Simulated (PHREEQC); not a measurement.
PHREEQC input (ion-association model, phreeqc.dat):

```
SOLUTION_MASTER_SPECIES
  Tma  Tma+  0  Tma  74.145  # tetramethylammonium, taken as a free cation
SOLUTION_SPECIES
  Tma+ = Tma+
    -log_k 0
    -gamma 4.0 0
SOLUTION 1
  temp 25
  units mol/kgw
  pH 7 charge
  F 0.5813
  Tma 0.0013
END
```

Output:

```
Initial solution 1.

-----------------------------Solution composition------------------------------

	Elements           Molality       Moles

	F                 5.813e-01   5.813e-01
	Tma               1.300e-03   1.300e-03

----------------------------Description of solution----------------------------

                                       pH  =   1.490      Charge balance
                                       pe  =   4.000
    Specific Conductance (µS/cm,  25°C)  = 12172
                        Density (g/cm³)  =   1.00172
                               Volume (L)  =   1.00998
                        Activity of water  =   0.990
                 Ionic strength (mol/kgw)  =   3.872e-02
                       Mass of water (kg)  =   1.000e+00
                 Total alkalinity (eq/kg)  =  -5.800e-01
                       Temperature (°C)  =  25.00
                  Electrical balance (eq)  =  -2.291e-10
 Percent error, 100*(Cat-|An|)/(Cat+|An|)  =  -0.00
                               Iterations  =   9
                                  Total H  = 1.115924e+02
                                  Total O  = 5.550622e+01

----------------------------Distribution of species----------------------------

                                               Log       Log       Log    mole V
   Species          Molality    Activity  Molality  Activity     Gamma  cm³/mol

   H+              3.742e-02   3.234e-02    -1.427    -1.490    -0.063      0.00
   OH-             3.741e-13   3.098e-13   -12.427   -12.509    -0.082     -3.91
   H2O             5.551e+01   9.899e-01     1.744    -0.004     0.000     18.07
F             5.813e-01
   HF              5.168e-01   5.215e-01    -0.287    -0.283     0.004     12.50
   HF2-            2.574e-02   2.151e-02    -1.589    -1.667    -0.078     22.22
   F-              1.298e-02   1.075e-02    -1.887    -1.968    -0.082     -1.16
H(0)          1.467e-14
   H2              7.337e-15   7.403e-15   -14.134   -14.131     0.004     28.61
O(0)          0.000e+00
   O2              0.000e+00   0.000e+00   -64.132   -64.128     0.004     30.40
Tma           1.300e-03
   Tma+            1.300e-03   1.082e-03    -2.886    -2.966    -0.080     (0)

------------------------------Saturation indices-------------------------------

  Phase               SI** log IAP   log K(298 K,   1 atm)

  H2(g)           -11.03    -14.13   -3.10  H2
  H2O(g)           -1.51     -0.00    1.50  H2O
  O2(g)           -61.24    -64.13   -2.89  O2

**For a gas, SI = log10(fugacity). Fugacity = pressure * phi / 1 atm.
  For ideal gases, phi = 1.
```

This is a speciation only: nothing precipitates in the calculation. (CH3)4N+ isn't in the database: it is added as a free cation with an ion size of 4 Å. Rows of some solids may be left out of the saturation table. The pe isn't typed and stays at its default of 4, so the indices of metals, sulfur and redox gases mean little. The printed conductance leaves out ions that have no diffusion coefficient in the database.
